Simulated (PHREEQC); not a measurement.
A solution holds 0.2 mol NaH2PO4 and 0.074 mol NaHF2 per kg of water, at 87 °C. It is in equilibrium with CO2 at log p = -2 (atm). Otherwise closed; pH follows from the charge balance.

The numbers come from PHREEQC with the ion-association model, phreeqc.dat.

The ionic strength comes out as 0.270 mol/kgw. What activity coefficients do H+, HPO4-2, H2PO4-, HF2-, Na+ get?

H+ 0.76, HPO4-2 0.23, H2PO4- 0.70, HF2- 0.70, Na+ 0.70.

This is a speciation only: nothing precipitates in the calculation. Constants without temperature data keep their 25 °C values here.
